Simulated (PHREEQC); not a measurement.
Alkaline etch or developer: speciation

A solution holds 0.065 mol/kgw NH3, 0.0028 mol/kgw CO2 and 0.0086 mol/kgw Na2CO3, at 25 °C. Closed to the air; pH follows from the charge balance.

Model: ion-association model, wateq4f.dat, run in PHREEQC.

Task: Give the saturation index SI = log(IAP/K) of Natron (Na2CO3:10H2O), Nahcolite (NaHCO3), before anything precipitates. Which could form?

Result: Natron -4.81; Nahcolite -3.95. All of them are undersaturated. (pH 10.58.)

Carbamate, which ammonia and carbonate form, is missing from the database.
